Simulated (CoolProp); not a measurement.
Saturation properties of CF3OCH3 (HFE-143m).

Values from CoolProp's reference Helmholtz-energy equation of state, Akasaka 2012.

| T (°C) | p (kPa) | liquid density (kg/m³) | vapour density (kg/m³) | enthalpy of vaporisation (kJ/kg) | liquid cp (kJ/(kg K)) |
|---|---|---|---|---|---|
| 19.85 | 492.6 | 1109 | 23.54 | 182.3 | 1.455 |
| 24.75 | 570.1 | 1093 | 27.24 | 178.1 | 1.473 |
| 29.55 | 654.6 | 1076 | 31.33 | 173.8 | 1.493 |
| 34.45 | 750.3 | 1059 | 36.03 | 169.3 | 1.515 |
| 39.25 | 853.7 | 1042 | 41.21 | 164.6 | 1.539 |
| 44.15 | 970.0 | 1024 | 47.16 | 159.6 | 1.566 |
| 48.95 | 1095 | 1005 | 53.73 | 154.5 | 1.597 |
| 53.85 | 1235 | 984.5 | 61.30 | 148.9 | 1.632 |
| 58.65 | 1384 | 963.6 | 69.71 | 143.2 | 1.674 |
| 63.55 | 1550 | 941.0 | 79.47 | 136.9 | 1.724 |
| 68.35 | 1726 | 917.4 | 90.43 | 130.3 | 1.784 |
| 73.25 | 1921 | 891.4 | 103.3 | 123.0 | 1.861 |
| 78.05 | 2129 | 863.7 | 118.1 | 115.2 | 1.960 |
| 82.95 | 2358 | 832.4 | 136.1 | 106.4 | 2.100 |

It boils at -23.6 °C under 1 atm.
